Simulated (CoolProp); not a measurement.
The fluid at 303.37 K and 2.43 MPa flows at 2.5 m/s in a round tube of 50 mm bore and 45 µm roughness, fully developed (64/Re and Nu = 3.66 if laminar; Colebrook and Gnielinski if turbulent). The same conditions are run with several fluids, on thermodynamics alone (safety and materials aside).

Values from CoolProp's reference Helmholtz-energy equation of state of each fluid (n-butane: Bücker 2006; R152A: Outcalt 1996; ethanol: Schroeder 2014; R11: Jacobsen 1992; R1234ze(E): Thol 2016).

**Question.** Rank n-butane, R152A, ethanol, R11, R1234ze(E) by Reynolds number, highest first.

**Answer.** R1234ze(E) (787000), R152A (713000), n-butane (459000), R11 (435000), ethanol (98400)

| fluid | Darcy friction factor | pressure drop (Pa/m) | heat-transfer coefficient (W/(m² K)) | mass flow (kg/h) |
|---|---|---|---|---|
| n-butane | 0.0198 | 708 | 4630 | 10100 |
| R152A | 0.0196 | 1090 | 6060 | 15800 |
| ethanol | 0.0219 | 1070 | 2990 | 13800 |
| R11 | 0.0199 | 1830 | 3930 | 26000 |
| R1234ze(E) | 0.0196 | 1410 | 5420 | 20400 |

Transport values come from each fluid's own correlations; those of R152A, R11, R1234ze(E) are estimates that may be off by 10 % or more.
